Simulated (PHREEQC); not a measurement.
Part of a PHREEQC output (ion-association model, wateq4f.dat) (species under 1e-09 mol/kgw left out):

```
Initial solution 1.

-----------------------------Solution composition------------------------------

	Elements           Molality       Moles

	F                 5.910e-03   5.910e-03
	Tma               2.100e-04   2.100e-04

----------------------------Description of solution----------------------------

                                       pH  =   2.811      Charge balance
                                       pe  =   4.000
                        Activity of water  =   1.000
                 Ionic strength (mol/kgw)  =   1.826e-03
                       Mass of water (kg)  =   1.000e+00
                 Total alkalinity (eq/kg)  =  -5.700e-03
                       Temperature (°C)  =  25.00
                  Electrical balance (eq)  =  -6.743e-15
 Percent error, 100*(Cat-|An|)/(Cat+|An|)  =  -0.00
                               Iterations  =   7
                                  Total H  = 1.110181e+02
                                  Total O  = 5.550622e+01

----------------------------Distribution of species----------------------------

                                               Log       Log       Log    mole V
   Species          Molality    Activity  Molality  Activity     Gamma  cm³/mol

   H+              1.616e-03   1.546e-03    -2.791    -2.811    -0.019      0.00
   H2O             5.551e+01   9.999e-01     1.744    -0.000     0.000     18.07
F             5.910e-03
   HF              3.974e-03   3.976e-03    -2.401    -2.401     0.000     (0)
   F-              1.799e-03   1.715e-03    -2.745    -2.766    -0.021     (0)
   H2F2            4.117e-05   4.119e-05    -4.385    -4.385     0.000     (0)
   HF2-            2.744e-05   2.616e-05    -4.562    -4.582    -0.021     (0)
Tma           2.100e-04
   Tma+            2.100e-04   2.003e-04    -3.678    -3.698    -0.021     (0)

------------------------------Saturation indices-------------------------------

  Phase               SI** log IAP   log K(298 K,   1 atm)

  H2(g)           -13.62    -16.77   -3.15  H2
  H2O(g)           -1.51     -0.00    1.51  H2O
  O2(g)           -55.94    -58.84   -2.89  O2

**For a gas, SI = log10(fugacity). Fugacity = pressure * phi / 1 atm.
  For ideal gases, phi = 1.
```

Problem. What share of the F does its main species hold, and what mean charge does dissolved F carry?

Solution. HF holds 67 % of the F; over all its species the charge per F is -0.31.

Precipitation was switched off in this run. Complexes and solids missing from the database can't appear. (CH3)4N+ isn't in the database: it is added as a free cation with an ion size of 4 Å. Rows of some solids may be left out of the saturation table. The pe isn't typed and stays at its default of 4, so the indices of metals, sulfur and redox gases mean little.
